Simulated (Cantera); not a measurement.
An isothermal, constant-pressure homogeneous reactor starts with CH4 : O2 : N2 : H2 = 0.0055 : 0.028 : 1 : 0.021 (molar parts), equivalence ratio 0.77, at 925 K and 3.36 atm.

Model: GRI-Mech 3.0 (53 species, 325 reactions), integrated in Cantera. Below about 1000 K GRI-Mech 3.0 lacks low-temperature oxidation paths. Below about 950 K walls govern HO2 and H2O2 in real vessels. The temperature is held fixed by assumption; the heat of reaction is taken as removed at once.

x: mole fraction; the columns are a selection and need not sum to one.

```json
[
 {"t (s)": "0.000100", "x CH4": "0.00522", "x O2": "0.0266", "x C2H": "<1e-12", "x CO": "<1e-12", "x C2H6": "<1e-12", "x CH2CO": "<1e-12", "x HCN": "<1e-12"},
 {"t (s)": "0.000339", "x CH4": "0.00522", "x O2": "0.0266", "x C2H": "<1e-12", "x CO": "<1e-12", "x C2H6": "<1e-12", "x CH2CO": "<1e-12", "x HCN": "<1e-12"},
 {"t (s)": "0.00115", "x CH4": "0.00522", "x O2": "0.0266", "x C2H": "<1e-12", "x CO": "<1e-12", "x C2H6": "<1e-12", "x CH2CO": "<1e-12", "x HCN": "<1e-12"},
 {"t (s)": "0.00389", "x CH4": "0.00522", "x O2": "0.0266", "x C2H": "<1e-12", "x CO": "<1e-12", "x C2H6": "<1e-12", "x CH2CO": "<1e-12", "x HCN": "<1e-12"},
 {"t (s)": "0.0132", "x CH4": "0.00522", "x O2": "0.0266", "x C2H": "<1e-12", "x CO": "<1e-12", "x C2H6": "<1e-12", "x CH2CO": "<1e-12", "x HCN": "<1e-12"},
 {"t (s)": "0.0447", "x CH4": "0.00522", "x O2": "0.0266", "x C2H": "<1e-12", "x CO": "<1e-12", "x C2H6": "<1e-12", "x CH2CO": "<1e-12", "x HCN": "<1e-12"},
 {"t (s)": "0.152", "x CH4": "0.00522", "x O2": "0.0265", "x C2H": "<1e-12", "x CO": "1.43e-9", "x C2H6": "3.66e-10", "x CH2CO": "<1e-12", "x HCN": "<1e-12"},
 {"t (s)": "0.514", "x CH4": "0.00444", "x O2": "0.0241", "x C2H": "<1e-12", "x CO": "0.000565", "x C2H6": "___", "x CH2CO": "2.91e-8", "x HCN": "<1e-12"},
 {"t (s)": "1.74", "x CH4": "0.00112", "x O2": "0.0127", "x C2H": "<1e-12", "x CO": "0.00301", "x C2H6": "___", "x CH2CO": "3.50e-7", "x HCN": "<1e-12"},
 {"t (s)": "5.90", "x CH4": "5.88e-5", "x O2": "0.00752", "x C2H": "<1e-12", "x CO": "0.00199", "x C2H6": "___", "x CH2CO": "4.04e-8", "x HCN": "<1e-12"},
 {"t (s)": "20.0", "x CH4": "1.54e-6", "x O2": "0.00664", "x C2H": "<1e-12", "x CO": "0.000816", "x C2H6": "9.51e-11", "x CH2CO": "3.73e-10", "x HCN": "<1e-12"}
]
```

**Question.** Some entries are withheld; supply them.

**Answer.** 
- 0.514, x C2H6: 2.72e-6
- 1.74, x C2H6: 1.11e-6
- 5.90, x C2H6: 2.92e-8
